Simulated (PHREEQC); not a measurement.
Predominance of Cd at 25 °C: total Cd 0.002 mol/kgw, in an inert sodium salt; pH is set by adding NaOH or an inert acid, and the ionic strength runs from 0.020 to 0.45 mol/kgw over the map. No CO2 enters from the air. The second axis is log10 of total C(4) in mol/kgw; Cd is present as Cd, under 0.21 atm of O2. Only these solids could form: Cd(OH)2, Otavite.  Each point names the form that holds most of the Cd.

Equilibrium calculation in PHREEQC: ion-association model, wateq4f.dat.

```
log total C(4) | pH from 1 to 9 in steps of 0.5
    -1 | a  a  a  a  a  a  a  a  b  b  b  b  b  b  b  b  b
  -1.5 | a  a  a  a  a  a  a  a  b  b  b  b  b  b  b  b  b
    -2 | a  a  a  a  a  a  a  a  b  b  b  b  b  b  b  b  b
  -2.5 | a  a  a  a  a  a  a  a  a  b  b  b  b  b  b  b  b
    -3 | a  a  a  a  a  a  a  a  a  a  a  a  a  a  b  b  b
  -3.5 | a  a  a  a  a  a  a  a  a  a  a  a  a  a  a  c  c
    -4 | a  a  a  a  a  a  a  a  a  a  a  a  a  a  a  c  c
  -4.5 | a  a  a  a  a  a  a  a  a  a  a  a  a  a  a  c  c
    -5 | a  a  a  a  a  a  a  a  a  a  a  a  a  a  a  c  c
  -5.5 | a  a  a  a  a  a  a  a  a  a  a  a  a  a  a  c  c
    -6 | a  a  a  a  a  a  a  a  a  a  a  a  a  a  a  c  c
  -6.5 | a  a  a  a  a  a  a  a  a  a  a  a  a  a  a  c  c
    -7 | a  a  a  a  a  a  a  a  a  a  a  a  a  a  a  c  c
```

Key: a = Cd+2, b = Otavite (solid), c = Cd(OH)2 (solid).

Phases and species missing from the database can't appear, and slow reactions may keep a real system off this map.
